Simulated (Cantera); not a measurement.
A perfectly stirred reactor is fed with C₂H₆ : O₂ : N₂ = 1 : 3.57 : 13.4 (molar parts), equivalence ratio 0.98, at 1.00 bar; it is adiabatic with a 775 K inlet, and is followed from long to short residence time, starting on the burning branch (τ in s: 0.021, 0.013, 0.0078, 0.0047, 0.0028, 0.0017, 0.001, 0.00062, 0.00037, 0.00022, 0.00014, 8.1e-05, 4.9e-05).

Detailed kinetics in Cantera: GRI-Mech 3.0 (53 species, 325 reactions).

One state of this run: T (K) = 2158; x C₂H₆ = 3.14e-5; x O₂ = 0.0283; x CO₂ = 0.0621; x N₂O = 1.23e-7; x CH₃ = 7.47e-5; x HCO = 8.41e-6; x CO = 0.0413. x: mole fraction; the columns are a selection and need not sum to one.

Q: Which value of τ (s) does it belong to?
A) 0.0078
B) 0.00022
C) 0.00062
D) 4.9e-5

A: B, 0.00022
